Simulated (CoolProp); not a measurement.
A single-stage vapour-compression cycle with the fluid: evaporating at 200.15 K (dew point), condensing at 270.15 K (bubble point), superheat 8 K, subcooling 2 K, compressor efficiency 0.8, no pressure losses. The same conditions are run with several fluids, on thermodynamics alone (safety and materials aside).

Model: reference Helmholtz-energy equation of state of each fluid (ethane: Bücker 2006; propane: Lemmon 2009; fluoroethane (R161): Wu 2012; R143a: Lemmon and Jacobsen 2000; CHF3 (R23): Penoncello 2003; R13: Platzer 1990), in CoolProp. The equations of Platzer and Polt are older, rougher fits.

| fluid | cooling COP | pressure ratio | discharge temperature (K) | refrigerating effect (kJ/kg) | volumetric capacity (kJ/m³) |
|---|---|---|---|---|---|
| ethane | 1.51 | 10.1 | 339.6 | 287 | 1150 |
| propane | 1.73 | 21.2 | 330.6 | 312 | 163 |
| fluoroethane (R161) | 1.73 | 27.9 | 371.5 | 334 | 132 |
| R143a | 1.67 | 22.7 | 325.5 | 157 | 193 |
| CHF3 (R23) | 1.47 | 13.8 | 358.9 | 142 | 1000 |
| R13 | 1.45 | 11.7 | 318.9 | 80.7 | 796 |
